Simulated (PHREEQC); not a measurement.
PHREEQC input (ion-association model, wateq4f.dat):

```
SOLUTION 1
  temp 57
  units mol/kgw
  pH 7 charge
  S(6) 0.0091
  Cu(2) 0.0091
  N(5) 0.00034
  B 0.066
END
```

Output (species under 1e-12 mol/kgw left out):

```
Initial solution 1.

-----------------------------Solution composition------------------------------

	Elements           Molality       Moles

	B                 6.600e-02   6.600e-02
	Cu(2)             9.100e-03   9.100e-03
	N(5)              3.400e-04   3.400e-04
	S(6)              9.100e-03   9.100e-03

----------------------------Description of solution----------------------------

                                       pH  =   3.758      Charge balance
                                       pe  =   4.000
                        Activity of water  =   0.999
                 Ionic strength (mol/kgw)  =   2.525e-02
                       Mass of water (kg)  =   1.000e+00
                 Total alkalinity (eq/kg)  =  -3.400e-04
                       Temperature (°C)  =  57.00
                  Electrical balance (eq)  =   3.470e-12
 Percent error, 100*(Cat-|An|)/(Cat+|An|)  =   0.00
                               Iterations  =  11
                                  Total H  = 1.112108e+02
                                  Total O  = 5.574164e+01

----------------------------Distribution of species----------------------------

                                               Log       Log       Log    mole V
   Species          Molality    Activity  Molality  Activity     Gamma  cm³/mol

   H+              1.997e-04   1.746e-04    -3.700    -3.758    -0.058      0.00
   OH-             5.337e-10   4.514e-10    -9.273    -9.345    -0.073     (0)
   H2O             5.551e+01   9.986e-01     1.744    -0.001     0.000     18.30
B             6.600e-02
   H3BO3           6.600e-02   6.638e-02    -1.180    -1.178     0.003     (0)
   H2BO3-          4.417e-07   3.707e-07    -6.355    -6.431    -0.076     (0)
Cu(2)         9.100e-03
   Cu+2            6.296e-03   3.448e-03    -2.201    -2.462    -0.261     (0)
   CuSO4           2.802e-03   2.819e-03    -2.552    -2.550     0.003     (0)
   Cu2(OH)2+2      5.727e-07   2.998e-07    -6.242    -6.523    -0.281     (0)
   CuOH+           2.323e-07   1.972e-07    -6.634    -6.705    -0.071     (0)
   Cu(OH)2         2.342e-09   2.356e-09    -8.630    -8.628     0.003     (0)
N(5)          3.400e-04
   NO3-            3.400e-04   2.865e-04    -3.469    -3.543    -0.074     (0)
S(6)          9.100e-03
   SO4-2           6.155e-03   3.279e-03    -2.211    -2.484    -0.273     (0)
   CuSO4           2.802e-03   2.819e-03    -2.552    -2.550     0.003     (0)
   HSO4-           1.421e-04   1.211e-04    -3.847    -3.917    -0.070     (0)

------------------------------Saturation indices-------------------------------

  Phase               SI** log IAP   log K(330 K,   1 atm)

  Antlerite        -3.13      5.16    8.29  Cu3(OH)4SO4
  Brochantite      -5.13     10.21   15.34  Cu4(OH)6SO4
  Chalcanthite     -2.41     -4.95   -2.54  CuSO4:5H2O
  Cu(OH)2          -2.50      5.05    7.56  Cu(OH)2
  Cu2(OH)3NO3      -5.20      2.80    8.01  Cu2(OH)3NO3
  CuOCuSO4         -8.90      0.11    9.00  CuO:CuSO4
  CuSO4            -6.67     -4.95    1.72  CuSO4
  H2(g)           -15.52    -18.79   -3.27  H2
  H2O(g)           -0.76     -0.00    0.76  H2O
  Langite          -3.77     10.21   13.98  Cu4(OH)6SO4:H2O
  O2(g)           -42.42    -45.47   -3.06  O2
  Tenorite         -1.48      5.05    6.54  CuO

**For a gas, SI = log10(fugacity). Fugacity = pressure * phi / 1 atm.
  For ideal gases, phi = 1.
```

Precipitation was switched off in this run. Constants without temperature data keep their 25 °C values here. Rows of some solids may be left out of the saturation table. The pe isn't typed and stays at its default of 4, so the indices of metals, sulfur and redox gases mean little. Solids whose constants lack an enthalpy keep their 25 °C log K in the table.
